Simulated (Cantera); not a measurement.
A perfectly stirred reactor is fed with C2H6 : O2 : N2 = 1 : 3.54 : 13.3 (molar parts), equivalence ratio 0.99, at 1.18 atm; it is adiabatic with a 325 K inlet, and is followed from long to short residence time, starting on the burning branch (τ in s: 0.34, 0.14, 0.057, 0.023, 0.0094, 0.0038, 0.0016, 0.00064, 0.00026, 0.00011, 4.3e-05, 1.8e-05, 7.2e-06).

Computed with Cantera and GRI-Mech 3.0 (53 species, 325 reactions).

Task: What does this change do: N2 13.3 to 20 parts?

Result: 
| quantity | before | after |
|---|---|---|
| blow-out, bracketed by the residence times tried | burning at 0.110 ms, out at 43.0 µs | burning at 0.640 ms, out at 0.260 ms |
| x(C2H6) at τ = 0.340 s | 5.57e-8 | 3.48e-7 |
| x(O2) at τ = 0.340 s | 0.00737 | 0.00359 |
| x(C2H4) at τ = 0.340 s | 1.36e-7 | 1.06e-6 |
| x(O) at τ = 0.340 s | 0.000358 | 7.98e-5 |
| x(CH3) at τ = 0.340 s | 4.10e-7 | 7.33e-7 |
| x(C2H6) at τ = 1.60 ms | 8.69e-6 | 2.21e-5 |
| x(O2) at τ = 1.60 ms | 0.0174 | 0.0118 |
| x(C2H4) at τ = 1.60 ms | 9.95e-6 | 1.84e-5 |
| x(O) at τ = 1.60 ms | 0.00224 | 0.00106 |
| x(CH3) at τ = 1.60 ms | 1.81e-5 | 2.81e-5 |

Task: What does this change do: pressure from 1.18 atm to 2.07 atm?

Result: 
```tsv
quantity	before	after
blow-out, bracketed by the residence times tried	burning at 0.110 ms, out at 43.0 µs	burning at 0.110 ms, out at 43.0 µs
x(C2H6) at τ = 0.340 s	5.57e-8	3.65e-8
x(O2) at τ = 0.340 s	0.00737	0.00646
x(C2H4) at τ = 0.340 s	1.36e-7	9.31e-8
x(O) at τ = 0.340 s	0.000358	0.000265
x(CH3) at τ = 0.340 s	4.10e-7	2.92e-7
x(C2H6) at τ = 1.60 ms	8.69e-6	6.07e-6
x(O2) at τ = 1.60 ms	0.0174	0.0144
x(C2H4) at τ = 1.60 ms	9.95e-6	9.65e-6
x(O) at τ = 1.60 ms	0.00224	0.00138
x(CH3) at τ = 1.60 ms	1.81e-5	1.42e-5
```
